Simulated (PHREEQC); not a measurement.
PHREEQC input (ion-association model, wateq4f.dat):

```
SOLUTION_MASTER_SPECIES
  Tma  Tma+  0  Tma  74.145  # tetramethylammonium, taken as a free cation
SOLUTION_SPECIES
  Tma+ = Tma+
    -log_k 0
    -gamma 4.0 0
SOLUTION 1
  temp 20
  units mol/kgw
  pH 7 charge
  F 0.229
  Tma 0.069
END
```

Output (species under 1e-12 mol/kgw left out):

```
Initial solution 1.

-----------------------------Solution composition------------------------------

	Elements           Molality       Moles

	F                 2.290e-01   2.290e-01
	Tma               6.900e-02   6.900e-02

----------------------------Description of solution----------------------------

                                       pH  =   2.800      Charge balance
                                       pe  =   4.000
                        Activity of water  =   0.996
                 Ionic strength (mol/kgw)  =   7.089e-02
                       Mass of water (kg)  =   1.000e+00
                 Total alkalinity (eq/kg)  =  -1.600e-01
                       Temperature (°C)  =  20.00
                  Electrical balance (eq)  =   2.227e-12
 Percent error, 100*(Cat-|An|)/(Cat+|An|)  =   0.00
                               Iterations  =   8
                                  Total H  = 1.111724e+02
                                  Total O  = 5.550622e+01

----------------------------Distribution of species----------------------------

                                               Log       Log       Log    mole V
   Species          Molality    Activity  Molality  Activity     Gamma  cm³/mol

   H+              1.885e-03   1.585e-03    -2.725    -2.800    -0.075      0.00
   OH-             5.410e-12   4.266e-12   -11.267   -11.370    -0.103     (0)
   H2O             5.551e+01   9.956e-01     1.744    -0.002     0.000     18.05
F             2.290e-01
   HF              8.956e-02   9.103e-02    -1.048    -1.041     0.007     (0)
   F-              5.310e-02   4.187e-02    -1.275    -1.378    -0.103     (0)
   H2F2            2.539e-02   2.580e-02    -1.595    -1.588     0.007     (0)
   HF2-            1.779e-02   1.403e-02    -1.750    -1.853    -0.103     (0)
Tma           6.900e-02
   Tma+            6.900e-02   5.483e-02    -1.161    -1.261    -0.100     (0)

------------------------------Saturation indices-------------------------------

  Phase               SI** log IAP   log K(293 K,   1 atm)

  H2(g)           -13.60    -16.73   -3.13  H2
  H2O(g)           -1.64     -0.00    1.64  H2O
  O2(g)           -57.71    -60.57   -2.85  O2

**For a gas, SI = log10(fugacity). Fugacity = pressure * phi / 1 atm.
  For ideal gases, phi = 1.
```

No solid was allowed to form. (CH3)4N+ isn't in the database: it is added as a free cation with an ion size of 4 Å. wateq4f.dat counts part of the HF as a dimer, H2F2, which phreeqc.dat doesn't know; its constant is uncertain. Rows of some solids may be left out of the saturation table. The pe isn't typed and stays at its default of 4, so the indices of metals, sulfur and redox gases mean little.
